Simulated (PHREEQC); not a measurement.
PHREEQC input (ion-association model, wateq4f.dat):

```
SOLUTION_MASTER_SPECIES
  Tma  Tma+  0  Tma  74.145  # tetramethylammonium, taken as a free cation
SOLUTION_SPECIES
  Tma+ = Tma+
    -log_k 0
    -gamma 4.0 0
SOLUTION 1
  temp 55
  units mol/kgw
  pH 7 charge
  Cs 0.0054
  Si 3.5e-07
  Cl 0.0027
  Tma 0.0027
END
```

Output (species under 1e-12 mol/kgw left out):

```
Initial solution 1.

-----------------------------Solution composition------------------------------

	Elements           Molality       Moles

	Cl                2.700e-03   2.700e-03
	Cs                5.400e-03   5.400e-03
	Si                3.500e-07   3.500e-07
	Tma               2.700e-03   2.700e-03

----------------------------Description of solution----------------------------

                                       pH  =  10.839      Charge balance
                                       pe  =   4.000
                        Activity of water  =   1.000
                 Ionic strength (mol/kgw)  =   8.100e-03
                       Mass of water (kg)  =   1.000e+00
                 Total alkalinity (eq/kg)  =   5.400e-03
                       Temperature (°C)  =  55.00
                  Electrical balance (eq)  =   3.469e-18
 Percent error, 100*(Cat-|An|)/(Cat+|An|)  =   0.00
                               Iterations  =  10
                                  Total H  = 1.110178e+02
                                  Total O  = 5.551162e+01

----------------------------Distribution of species----------------------------

                                               Log       Log       Log    mole V
   Species          Molality    Activity  Molality  Activity     Gamma  cm³/mol

   OH-             5.400e-03   4.880e-03    -2.268    -2.312    -0.044     (0)
   H+              1.581e-11   1.448e-11   -10.801   -10.839    -0.038      0.00
   H2O             5.551e+01   9.997e-01     1.744    -0.000     0.000     18.28
Cl            2.700e-03
   Cl-             2.700e-03   2.441e-03    -2.569    -2.613    -0.044     (0)
Cs            5.400e-03
   Cs+             5.400e-03   4.888e-03    -2.268    -2.311    -0.043     (0)
Si            3.500e-07
   H3SiO4-         3.273e-07   2.962e-07    -6.485    -6.528    -0.043     (0)
   H4SiO4          1.220e-08   1.222e-08    -7.914    -7.913     0.001     (0)
   H2SiO4-2        1.050e-08   7.146e-09    -7.979    -8.146    -0.167     (0)
Tma           2.700e-03
   Tma+            2.700e-03   2.443e-03    -2.569    -2.612    -0.043     (0)

------------------------------Saturation indices-------------------------------

  Phase               SI** log IAP   log K(328 K,   1 atm)

  Chalcedony       -4.68     -7.91   -3.23  SiO2
  Cristobalite     -4.69     -7.91   -3.22  SiO2
  H2(g)           -29.68    -32.95   -3.27  H2
  H2O(g)           -0.80     -0.00    0.80  H2O
  O2(g)           -14.64    -17.69   -3.05  O2
  Quartz           -4.33     -7.91   -3.58  SiO2
  Silicagel        -5.19     -7.91   -2.72  SiO2
  SiO2(a)          -5.43     -7.91   -2.49  SiO2

**For a gas, SI = log10(fugacity). Fugacity = pressure * phi / 1 atm.
  For ideal gases, phi = 1.
```

Precipitation was switched off in this run. Complexes and solids missing from the database can't appear. (CH3)4N+ isn't in the database: it is added as a free cation with an ion size of 4 Å. Away from 25 °C the constants follow the database's enthalpies or fits; those with neither stay at their 25 °C values. Rows of some solids may be left out of the saturation table. The pe isn't typed and stays at its default of 4, so the indices of metals, sulfur and redox gases mean little. Solids whose constants lack an enthalpy keep their 25 °C log K in the table.
